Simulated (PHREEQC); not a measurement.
## Brackish or sea water: an equilibrium model

Model water analysis in mg/kgw, 25 °C, pH 8.63:

| constituent | mg/kgw |
|---|---|
| Na | 3220 |
| K | 82.3 |
| Ca | 404 |
| Mg | 517 |
| Cl | 7280 |
| S(6) as SO4 | 203 |
| Alkalinity as HCO3 | 50.2 |
| Sr | 10.4 |

Cl is adjusted to close the charge balance.
Valence states are taken as typed.

Model: Pitzer model, pitzer.dat, run in PHREEQC.

Problem. Give the saturation index SI = log(IAP/K) of Brucite (Mg(OH)2), Hexahydrite (MgSO4:6H2O), before anything precipitates. Which could form?

Solution. Brucite -2.04; Hexahydrite -4.08. All of them are undersaturated. (pH 8.63.)
